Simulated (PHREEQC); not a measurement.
A PHREEQC input (ion-association model, wateq4f.dat):

```
SOLUTION 1
  temp 25
  units mg/kgw
  pH 5.63
  pe 11.5
  Na 2.07
  K 1.06
  Ca 1.75
  Mg 0.934
  Cl 5.13
  S(6) 2.39 as SO4
  Alkalinity 5.69 as HCO3
  Sr 0.0367
END
USE solution 1
EQUILIBRIUM_PHASES 1
  Cellestite 0 0
  CO2(g) -2 10
END
```

It stops with these messages:

```
ERROR: Phase not found in database, Cellestite.
ERROR: Calculations terminating due to input errors.
```

The fault: the phase Celestite misspelt. The line should read `Celestite` where the input has `Cellestite`. With the mend the run ends at pH 5.79 and ionic strength 0.000392 mol/kgw.
